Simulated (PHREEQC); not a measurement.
PHREEQC input (ion-association model, phreeqc.dat):

```
SOLUTION 1
  temp 55
  units mol/kgw
  pH 7 charge
  Cl 0.251
  N(-3) 0.17
  C(4) 0.00015
  Na 0.0813
END
```

Output (species under 1e-10 mol/kgw left out):

```
Initial solution 1.

-----------------------------Solution composition------------------------------

	Elements           Molality       Moles

	C(4)              1.500e-04   1.500e-04
	Cl                2.510e-01   2.510e-01
	N(-3)             1.700e-01   1.700e-01
	Na                8.130e-02   8.130e-02

----------------------------Description of solution----------------------------

                                       pH  =   5.801      Charge balance
                                       pe  =   4.000
    Specific Conductance (µS/cm,  55°C)  = 48164
                        Density (g/cm³)  =   0.99162
                               Volume (L)  =   1.02241
                        Activity of water  =   0.991
                 Ionic strength (mol/kgw)  =   2.510e-01
                       Mass of water (kg)  =   1.000e+00
                 Total alkalinity (eq/kg)  =   3.000e-04
                       Total CO2 (mol/kg)  =   1.500e-04
                       Temperature (°C)  =  55.00
                  Electrical balance (eq)  =  -2.429e-17
 Percent error, 100*(Cat-|An|)/(Cat+|An|)  =  -0.00
                               Iterations  =   7
                                  Total H  = 1.116922e+02
                                  Total O  = 5.550657e+01

----------------------------Distribution of species----------------------------

                                               Log       Log       Log    mole V
   Species          Molality    Activity  Molality  Activity     Gamma  cm³/mol

   H+              2.030e-06   1.583e-06    -5.693    -5.801    -0.108      0.00
   OH-             6.794e-08   4.585e-08    -7.168    -7.339    -0.171     -3.00
   H2O             5.551e+01   9.915e-01     1.744    -0.004     0.000     18.28
C(4)          1.500e-04
   CO2             1.010e-04   1.070e-04    -3.996    -3.971     0.025     35.92
   HCO3-           4.810e-05   3.466e-05    -4.318    -4.460    -0.142     26.79
   NaHCO3          9.280e-07   9.832e-07    -6.032    -6.007     0.025      1.80
   NaCO3-          9.115e-09   6.609e-09    -8.040    -8.180    -0.140      1.92
   CO3-2           5.654e-09   1.525e-09    -8.248    -8.817    -0.569     -3.58
   (CO2)2          4.567e-10   4.839e-10    -9.340    -9.315     0.025     71.84
Cl            2.510e-01
   Cl-             2.510e-01   1.720e-01    -0.600    -0.765    -0.164     18.72
N(-3)         1.700e-01
   NH4+            1.697e-01   1.094e-01    -0.770    -0.961    -0.191     18.65
   NH3             2.529e-04   2.680e-04    -3.597    -3.572     0.025     24.85
Na            8.130e-02
   Na+             8.130e-02   5.885e-02    -1.090    -1.230    -0.140      0.15
   NaHCO3          9.280e-07   9.832e-07    -6.032    -6.007     0.025      1.80
   NaCO3-          9.115e-09   6.609e-09    -8.040    -8.180    -0.140      1.92

------------------------------Saturation indices-------------------------------

  Phase               SI** log IAP   log K(328 K,   1 atm)

  CO2(g)           -2.22     -3.97   -1.75  CO2
  H2(g)           -19.73    -22.87   -3.14  H2
  H2O(g)           -0.81     -0.00    0.81  H2O
  Halite           -3.59     -1.99    1.59  NaCl
  NH3(g)           -4.81     -3.57    1.24  NH3
  O2(g)           -34.80    -37.85   -3.05  O2

**For a gas, SI = log10(fugacity). Fugacity = pressure * phi / 1 atm.
  For ideal gases, phi = 1.
```

Precipitation was switched off in this run. Species that the database lacks are ignored. Away from 25 °C the constants follow the database's enthalpies or fits; those with neither stay at their 25 °C values. Rows of some solids may be left out of the saturation table. The pe isn't typed and stays at its default of 4, so the indices of metals, sulfur and redox gases mean little. Solids whose constants lack an enthalpy keep their 25 °C log K in the table.
